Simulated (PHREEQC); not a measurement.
Predominance of S at 10 °C: total S 8e-06 mol/kgw, Br 0.013, in an inert sodium salt; pH is set by adding NaOH or an inert acid, and the ionic strength runs from 0.14 to 0.27 mol/kgw over the map. No CO2 enters from the air. The second axis is pe, inside the stability field of water, with full redox equilibrium. The run lets Mirabilite, Sulfur precipitate or redissolve, and no other solid. The polysulfide entries of wateq4f.dat were taken out for this run. Each point names the form that holds most of the S.

All values are PHREEQC results (ion-association model, wateq4f.dat), not measurements.

Which form predominates at each of these points? (1) pH 1, pe 2 (Eh 0.11 V); (2) pH 6, pe -4 (Eh -0.22 V); (3) pH 13, pe -4 (Eh -0.22 V); (4) pH 10, pe -8.5 (Eh -0.48 V); (5) pH 3, pe 14 (Eh 0.79 V).

(1) H2S (aq); (2) H2S (aq); (3) SO4-2; (4) HS-; (5) SO4-2.

Phases and species missing from the database can't appear, and slow reactions may keep a real system off this map. Away from 25 °C the constants follow the database's enthalpies or fits; those with neither stay at their 25 °C values. Bromine and chlorine redox is not in the database.
